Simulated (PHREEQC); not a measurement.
PHREEQC input (ion-association model, wateq4f.dat):

```
SOLUTION_SPECIES
  PO4-3 + 3H+ = H3PO4  # constants of phreeqc.dat
    -log_k 21.721
    -delta_h -10.1 kJ
SOLUTION 1
  temp 25
  units mol/kgw
  pH 7 charge
  P 0.080164
  K 0.080328
END
```

Output (species under 1e-10 mol/kgw left out):

```
Initial solution 1.

-----------------------------Solution composition------------------------------

	Elements           Molality       Moles

	K                 8.033e-02   8.033e-02
	P                 8.016e-02   8.016e-02

----------------------------Description of solution----------------------------

                                       pH  =   4.607      Charge balance
                                       pe  =   4.000
                        Activity of water  =   0.997
                 Ionic strength (mol/kgw)  =   8.073e-02
                       Mass of water (kg)  =   1.000e+00
                 Total alkalinity (eq/kg)  =   1.640e-04
                       Temperature (°C)  =  25.00
                  Electrical balance (eq)  =  -2.602e-10
 Percent error, 100*(Cat-|An|)/(Cat+|An|)  =  -0.00
                               Iterations  =   9
                                  Total H  = 1.111726e+02
                                  Total O  = 5.582687e+01

----------------------------Distribution of species----------------------------

                                               Log       Log       Log    mole V
   Species          Molality    Activity  Molality  Activity     Gamma  cm³/mol

   H+              2.966e-05   2.474e-05    -4.528    -4.607    -0.079      0.00
   OH-             5.189e-10   4.035e-10    -9.285    -9.394    -0.109     (0)
   H2O             5.551e+01   9.973e-01     1.744    -0.001     0.000     18.07
K             8.033e-02
   K+              8.030e-02   6.262e-02    -1.095    -1.203    -0.108     (0)
   KHPO4-          2.436e-05   1.951e-05    -4.613    -4.710    -0.096     (0)
P             8.016e-02
   H2PO4-          7.951e-02   6.369e-02    -1.100    -1.196    -0.096     (0)
   HPO4-2          3.971e-04   1.598e-04    -3.401    -3.796    -0.395     (0)
   H3PO4           2.278e-04   2.320e-04    -3.643    -3.634     0.008     (0)
   KHPO4-          2.436e-05   1.951e-05    -4.613    -4.710    -0.096     (0)

------------------------------Saturation indices-------------------------------

  Phase               SI** log IAP   log K(298 K,   1 atm)

  H2(g)           -17.21    -20.36   -3.15  H2
  H2O(g)           -1.51     -0.00    1.51  H2O
  O2(g)           -48.76    -51.66   -2.89  O2

**For a gas, SI = log10(fugacity). Fugacity = pressure * phi / 1 atm.
  For ideal gases, phi = 1.
```

This is a speciation only: nothing precipitates in the calculation. Complexes and solids missing from the database can't appear. H3PO4, which wateq4f.dat lacks, is added to it with the constant of phreeqc.dat. Rows of some solids may be left out of the saturation table. The pe isn't typed and stays at its default of 4, so the indices of metals, sulfur and redox gases mean little.
